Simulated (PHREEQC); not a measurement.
Predominance of Fe at 25 °C: total Fe 1e-05 mol/kgw, in an inert sodium salt; pH is set by adding NaOH or an inert acid, and the ionic strength runs from 0.10 to 0.52 mol/kgw over the map. No CO2 enters from the air. The second axis is log10 of total P in mol/kgw; Fe is present as Fe(3), under 0.21 atm of O2. Only these solids could form: Hematite, Strengite.  Each point names the form that holds most of the Fe.

The numbers come from PHREEQC with the ion-association model, wateq4f.dat.

```
log total P | pH from 2 to 12 in steps of 0.83
  -1.2 | B C A A A A A A A A A A A
 -1.53 | B C A A A A A A A A A A A
 -1.87 | B A A A A A A A A A A A A
  -2.2 | B A A A A A A A A A A A A
 -2.53 | B A A A A A A A A A A A A
 -2.87 | A A A A A A A A A A A A A
  -3.2 | A A A A A A A A A A A A A
 -3.53 | A A A A A A A A A A A A A
 -3.87 | A A A A A A A A A A A A A
  -4.2 | A A A A A A A A A A A A A
 -4.53 | A A A A A A A A A A A A A
 -4.87 | A A A A A A A A A A A A A
  -5.2 | A A A A A A A A A A A A A
```

Key: A = Hematite (solid), B = FeH2PO4+2, C = Strengite (solid).

Phases and species missing from the database can't appear, and slow reactions may keep a real system off this map. H3PO4, which wateq4f.dat lacks, is added to it with the constant of phreeqc.dat.
